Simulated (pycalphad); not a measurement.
CALPHAD calculation (pycalphad, COST 507 light-alloy database (1999)), 1 atm. These are 1990s assessments: newer ones move some temperatures and phases. Amounts are mole fractions of atoms.

Q: Give the equilibrium state of Ti-43.5Si (at.%) at 2300 K.

A: 
```
T = 2300.00 K, P = 101325 Pa, N = 1 mol of atoms
G = -208016 J/mol, H = 18962 J/mol, S = 98.69 J/(mol K)  (SER reference)
chemical potentials (J/mol): Ti -212811, Si -201786
phase             fraction      x(Ti)      x(Si)
LIQUID              0.7132     0.5463     0.4537
SI3TI5              0.2868     0.6116     0.3884
```

Q: Give the equilibrium state of Ti-43.5Si (at.%) at 2075 K.

A: SI4TI5, fraction 0.806, with 44.4 Si at.%; SI3TI5, fraction 0.194, with 39.6 Si at.%.

Database names, with the compositions (at.%) that they take in these runs: SI3TI5: Ti 60-62 Si 38-40; SI4TI5: Ti 56 Si 44.
